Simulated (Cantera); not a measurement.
A Cantera script and what it prints.

```python
import numpy as np
import cantera as ct

gas_names = """
    O2 CL2
""".split()
cond_names = """
    Mg(L) MgCL2(L) MgO(s)
""".split()


def load(file, names, dense=False):
    # The tables refer to 1 bar. Condensed volumes are neglected.
    table = {s.name: s for s in ct.Species.list_from_file(file)}
    out = []
    for n in names:
        d = dict(table[n].input_data)
        d["thermo"] = dict(d["thermo"], **{"reference-pressure": 1e5})
        if dense:
            d["equation-of-state"] = {"model": "constant-volume", "density": "1e6 g/cm^3"}
        out.append(ct.Species.from_dict(d))
    return out


species = {s.name: s for s in load("nasa_gas.yaml", gas_names) + load("nasa_condensed.yaml", cond_names)}
T = 1350
g = {n: (s.thermo.h(T) - T * s.thermo.s(T)) / (ct.gas_constant * T * np.log(10)) for n, s in species.items()}
valid = cond_names  # the entries whose range holds T


def stable(la, lb):
    # potentials (over RT ln 10) of the two non-metals from log10 p(O2) and log10 p(CL2) in bar
    mu = {}
    mu["O"] = (g["O2"] + la) / 2
    mu["Cl"] = (g["CL2"] + lb) / 2
    cost = {}
    for n in valid:
        c = species[n].composition
        cost[n] = (g[n] - sum(c.get(e, 0) * m for e, m in mu.items())) / c["Mg"]
    return min(cost, key=cost.get)


results = []
for lb in [0, -4.1, -8.2, -12.4, -16.5, -20.6, -24.8, -28.9, -33]:
    row = [stable(la, lb) for la in [-26, -24.2, -22.4, -20.6, -18.8, -17, -15.2, -13.4, -11.6, -9.8, -8, -6.2, -4.4, -2.6, -0.8, 1]]
    results.append(row)
    print(f"{lb:6.1f}  " + " ".join(f"{valid.index(n):x}" for n in row))
print("key: " + ", ".join(f"{i:x} {n}" for i, n in enumerate(valid)))
```

Output:

```
   0.0  1 1 1 1 1 1 1 1 1 1 1 1 1 1 1 2
  -4.1  1 1 1 1 1 1 1 1 1 1 2 2 2 2 2 2
  -8.2  1 1 1 1 1 2 2 2 2 2 2 2 2 2 2 2
 -12.4  1 2 2 2 2 2 2 2 2 2 2 2 2 2 2 2
 -16.5  2 2 2 2 2 2 2 2 2 2 2 2 2 2 2 2
 -20.6  2 2 2 2 2 2 2 2 2 2 2 2 2 2 2 2
 -24.8  2 2 2 2 2 2 2 2 2 2 2 2 2 2 2 2
 -28.9  2 2 2 2 2 2 2 2 2 2 2 2 2 2 2 2
 -33.0  2 2 2 2 2 2 2 2 2 2 2 2 2 2 2 2
key: 0 Mg(L), 1 MgCL2(L), 2 MgO(s)
```

Source: NASA polynomial tables (part measured, part estimated), evaluated in Cantera. Not in the tables: oxide halides.
